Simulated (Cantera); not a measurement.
Input: 1 mol acetone, 1 mol NH₃, 0.45 mol N₂, equilibrated at 2250 °C and 2780 Torr.

Cantera equilibrium calculation (NASA polynomials, part measured and part estimated; ideal gas, pure solids and liquids). Candidate condensed phases: C, C₆H₆, C₇H₈, C₈H₁₈, H₂O; 136 gas species. The feed counts by its element totals alone. Rates play no part.

Base state: H₂ 0.667, CO 0.154, N₂ 0.134, HCN 0.0224, H 0.0118, C₂H₂ (acetylene) 0.00794, HNC 0.00269, CH₄ 0.000238 (mole fractions); condensed: C(graphite).

**Question.** What changes in the equilibrium state with this change: pressure from 2780 Torr to 10.0 Torr?

**Answer.** 
```json
[
 {"species": "H₂", "before": "0.667", "after": "0.531"},
 {"species": "H", "before": "0.0118", "after": "0.175"},
 {"species": "CO", "before": "0.154", "after": "0.141"},
 {"species": "HCN", "before": "0.0224", "after": "0.0192"},
 {"species": "N₂", "before": "0.134", "after": "0.123"},
 {"species": "CH₄", "before": "0.000238", "after": "5.44e-7"},
 {"species": "C₂H₄", "before": "1.31e-5", "after": "3.00e-8"},
 {"species": "C", "before": "6.15e-8", "after": "1.71e-5"},
 {"species": "C₃", "before": "1.91e-7", "after": "5.31e-5"},
 {"species": "C(graphite), mol", "before": "1.73", "after": "1.75"}
]
```
